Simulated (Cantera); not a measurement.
Input (Python, Cantera):

```python
import numpy as np
import cantera as ct

gas = ct.Solution("gri30.yaml")
gas.TPX = 550, 500000, {'C2H4': 1, 'O2': 2.14, 'N2': 8.06}
flame = ct.FreeFlame(gas, width=0.013)
flame.set_refine_criteria(ratio=3, slope=0.08, curve=0.16)
flame.transport_model = "mixture-averaged"
flame.solve(loglevel=0, auto=True)
z, T = flame.grid, flame.T
thick = (T[-1] - T[0]) / np.gradient(T, z).max()
show = ['C2H4', 'O2', 'HO2', 'NO', 'O', 'H']
print(f"laminar burning velocity  {flame.velocity[0] * 100:.3f} cm/s")
print(f"burnt temperature         {T[-1]:.1f} K")
print(f"thermal thickness         {thick * 1e3:.4f} mm")
print(f"grid points               {len(z)}")
z0 = z[flame.heat_release_rate.argmax()]
print(f"{'z/mm':>9s}{'T/K':>9s}{'u/(m/s)':>9s}" + "".join(f"{s:>11s}" for s in show))
rows = []
for k in (-3, -2, -1.5, -1, -0.5, -0.25, 0, 0.25, 0.5, 1, 2, 4, 8):
    zz = z0 + k * thick
    rows.append([k * thick, np.interp(zz, z, T), np.interp(zz, z, flame.velocity),
                 *(np.interp(zz, z, flame.X[gas.species_index(s)]) for s in show)])
    print(f"{rows[-1][0] * 1e3:9.3f}{rows[-1][1]:9.1f}{rows[-1][2]:9.3f}" + "".join(f"{x:11.3e}" for x in rows[-1][3:]))
```

It prints:

```
laminar burning velocity  166.536 cm/s
burnt temperature         2426.1 K
thermal thickness         0.0522 mm
grid points               152
     z/mm      T/K  u/(m/s)       C2H4         O2        HO2         NO          O          H
   -0.156    550.0    1.667  8.922e-02  1.909e-01  1.258e-07  3.831e-11  8.019e-14  1.393e-14
   -0.104    550.6    1.671  8.907e-02  1.906e-01  1.810e-06  5.626e-10  1.166e-11  2.402e-12
   -0.078    552.9    1.682  8.882e-02  1.899e-01  9.617e-06  3.076e-09  2.219e-10  5.856e-11
   -0.052    573.3    1.754  8.786e-02  1.874e-01  8.048e-05  2.946e-08  1.043e-08  4.600e-09
   -0.026    821.6    2.565  7.711e-02  1.646e-01  8.940e-04  8.385e-07  3.051e-06  1.177e-05
   -0.013   1228.1    3.916  5.360e-02  1.255e-01  1.206e-03  3.859e-06  6.740e-05  3.918e-04
    0.000   1665.5    5.436  2.304e-02  7.830e-02  5.990e-04  1.057e-05  3.508e-04  1.967e-03
    0.013   1970.2    6.529  5.243e-03  4.293e-02  1.304e-04  2.379e-05  6.217e-04  4.423e-03
    0.026   2143.7    7.137  6.346e-04  2.192e-02  3.212e-05  4.426e-05  8.821e-04  6.884e-03
    0.052   2260.6    7.507  3.132e-06  6.047e-03  5.732e-06  8.671e-05  1.158e-03  9.671e-03
    0.104   2308.4    7.622  6.242e-10  1.544e-03  1.809e-06  1.238e-04  9.164e-04  9.658e-03
    0.209   2347.5    7.726  6.375e-13  7.713e-04  9.567e-07  1.401e-04  5.437e-04  7.481e-03
    0.417   2382.6    7.824  2.906e-16  3.741e-04  4.419e-07  1.483e-04  2.611e-04  5.058e-03
```

Model: GRI-Mech 3.0 (53 species, 325 reactions), integrated in Cantera. GRI-Mech 3.0 was tuned for natural gas; its chemistry of ethylene as a main component is partial and can be far from experiment. Burning velocities carry a grid error of a few per cent, more on coarse grids.
